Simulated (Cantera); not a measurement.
A Cantera script and what it prints.

```python
import numpy as np
import cantera as ct

gas_names = """
    C CH CH2 CH3 CH2OH CH3O CH4 CH3OH CN CO CO2 COOH C2 C2H CHCO,ketyl C2H2,acetylene C2H2,vinylidene
    CH2CO,ketene C2H3,vinyl CH3CN CH3CO,acetyl C2H4 C2H4O,ethylen CH3CHO,ethanal CH3COOH (HCOOH)2 C2H5
    C2H6 CH3OCH3 C2H5OH CCN CNC C2N2 C2O C3 C3H3,propargyl C3H4,allene C3H4,propyne C3H4,cyclo-
    C3H5,allyl C3H6,propylene C3H6,cyclo- C3H6O C3H7,n-propyl C3H7,i-propyl C3H8 C3H8O,1propanol
    C3H8O,2propanol C3O2 C4 C4H2 C4H4,1,3-cyclo- C4H6,butadiene C4H6,2-butyne C4H6,cyclo- C4H8,1-butene
    C4H8,cis2-buten C4H8,tr2-butene C4H8,isobutene C4H8,cyclo- (CH3COOH)2 C4H9,n-butyl C4H9,i-butyl
    C4H9,s-butyl C4H9,t-butyl C4H10,isobutane C4H10,n-butane C4N2 C5 C5H6,1,3cyclo- C5H8,cyclo-
    C5H10,1-pentene C5H10,cyclo- C5H11,pentyl C5H11,t-pentyl C5H12,n-pentane C5H12,i-pentane
    CH3C(CH3)2CH3 C6H2 C6H5,phenyl C6H5O,phenoxy C6H6 C6H5OH,phenol C6H10,cyclo- C6H12,1-hexene
    C6H12,cyclo- C6H13,n-hexyl C7H7,benzyl C7H8 C7H8O,cresol C7H14,1-heptene C7H15,n-heptyl
    C7H16,n-heptane C8H8,styrene C8H10,ethylbenz C8H16,1-octene C8H17,n-octyl C8H18,isooctane
    C8H18,n-octane C9H19,n-nonyl C10H8,naphthale C10H21,n-decyl C12H9,o-bipheny C12H10,bipheny H HCN HCO
    HCCN HNC HNCO HNO HNO2 HNO3 HO2 H2 HCHO,formaldehy HCOOH H2O H2O2 N NCO NH NH2 NH3 NH2OH NO NO2 NO3
    N2 N2H2 N2H4 N2O O OH O2 O3 Ti TiO TiO2
""".split()
cond_names = """
    C(gr) C6H6(L) C7H8(L) C8H18(L),n-octa H2O(s) H2O(L) Ti(a) Ti(b) Ti(L) TiC(s) TiC(L) TiN(s) TiN(L)
    TiO(a) TiO(b) TiO(L) TiO2(ru) TiO2(L) Ti2O3(a) Ti2O3(b) Ti2O3(L) Ti3O5(a) Ti3O5(b) Ti3O5(L) Ti4O7(s)
    Ti4O7(L)
""".split()


def load(file, names, dense=False):
    # The tables refer to 1 bar. Condensed volumes are neglected.
    table = {s.name: s for s in ct.Species.list_from_file(file)}
    out = []
    for n in names:
        d = dict(table[n].input_data)
        d["thermo"] = dict(d["thermo"], **{"reference-pressure": 1e5})
        if dense:
            d["equation-of-state"] = {"model": "constant-volume", "density": "1e6 g/cm^3"}
        out.append(ct.Species.from_dict(d))
    return out


gas = ct.Solution(thermo="ideal-gas", species=load("nasa_gas.yaml", gas_names))
cond = {s.name: ct.Solution(thermo="fixed-stoichiometry", species=[s], name=s.name)
        for s in load("nasa_condensed.yaml", cond_names, dense=True)}
atoms = {
    'Ti(OiPr)4': {'Ti': 1, 'C': 12, 'H': 28, 'O': 4},
    'C3H8': {'C': 3, 'H': 8},
    'N2': {'N': 2},
}
top_T = {'C(gr)': 4500}  # K; cautious upper limits of use, not melting points


def equilibrate(T, P, feed):
    n = {}
    for name, mol in feed.items():
        for a, k in atoms[name].items():
            n[a] = n.get(a, 0.0) + k * mol
    gas.TPX = T, P, n
    mass = sum(n.values()) * gas.mean_molecular_weight
    gas.equilibrate("TP")
    valid = [c for c in cond.values() if c.min_temp <= T <= top_T.get(c.name, c.max_temp)]
    mix = ct.Mixture([(gas, mass / gas.mean_molecular_weight)] + [(c, 0.0) for c in valid])
    mix.T, mix.P = T, P
    mix.equilibrate("TP", solver="vcs", rtol=1e-11, max_steps=5000)
    return mix


results = []
feed = {'Ti(OiPr)4': 1, 'C3H8': 1.1, 'N2': 1.1}  # mol
P = 9100  # Pa
for T in [1123, 1173, 1223, 1273, 1323, 1373, 1423, 1473]:
    mix = equilibrate(T, P, feed)
    results.append((T, P, feed, dict(zip(mix.species_names, mix.species_moles))))
    x = sorted(zip(gas.X, gas.species_names), reverse=True)
    print(f"T = {T:g} K  P = {P:g} Pa  gas = {mix.phase_moles(0):.4g} mol")
    print("   x: " + "  ".join(f"{s} {v:.3e}" for v, s in x if v > 0.0001))
    print("   condensed (mol): " + ("  ".join(f"{mix.phase(i).name} {mix.phase_moles(i):.4g}"
          for i in range(1, mix.n_phases) if mix.phase_moles(i) > 1e-12) or "none"))
```

Result:

```
T = 1123 K  P = 9100 Pa  gas = 21.45 mol
   x: H2 8.536e-01  CO 9.268e-02  N2 5.128e-02  CH4 1.946e-03  H2O 4.751e-04
   condensed (mol): C(gr) 13.27  TiO2(ru) 1
T = 1173 K  P = 9100 Pa  gas = 21.72 mol
   x: H2 8.445e-01  CO 1.033e-01  N2 5.065e-02  CH4 1.263e-03  H2O 2.817e-04
   condensed (mol): C(gr) 13.03  Ti4O7(s) 0.25
T = 1223 K  P = 9100 Pa  gas = 21.85 mol
   x: H2 8.403e-01  CO 1.090e-01  N2 4.962e-02  CH4 8.561e-04  H2O 1.674e-04
   condensed (mol): C(gr) 12.9  TiN(s) 0.03123  Ti3O5(b) 0.3229
T = 1273 K  P = 9100 Pa  gas = 22.98 mol
   x: H2 7.994e-01  CO 1.737e-01  N2 2.613e-02  CH4 5.463e-04  H2O 1.503e-04
   condensed (mol): C(gr) 11.29  TiN(s) 0.9982  Ti3O5(b) 0.0006001
T = 1323 K  P = 9100 Pa  gas = 22.99 mol
   x: H2 7.995e-01  CO 1.739e-01  N2 2.608e-02  CH4 3.954e-04
   condensed (mol): C(gr) 11.29  TiN(s) 1
T = 1373 K  P = 9100 Pa  gas = 22.99 mol
   x: H2 7.996e-01  CO 1.739e-01  N2 2.607e-02  CH4 2.929e-04
   condensed (mol): C(gr) 11.29  TiN(s) 1
T = 1423 K  P = 9100 Pa  gas = 22.99 mol
   x: H2 7.997e-01  CO 1.739e-01  N2 2.605e-02  CH4 2.216e-04
   condensed (mol): C(gr) 11.29  TiN(s) 1
T = 1473 K  P = 9100 Pa  gas = 23.5 mol
   x: H2 7.827e-01  CO 1.702e-01  N2 4.673e-02  HCN 1.665e-04  CH4 1.637e-04
   condensed (mol): C(gr) 10.29  TiC(s) 1
```

Equilibrium computed with Cantera from the NASA thermochemical tables; the gas is ideal and each condensed phase is pure. The feed counts by its element totals alone. Mutual solubility and eutectic melting of coexisting phases are not modelled. TiN, TiC: taken at fixed stoichiometry. Condensed phases not in the tables: Magnéli phases beyond Ti4O7, solid solutions among these carbides, nitrides and lower oxides.
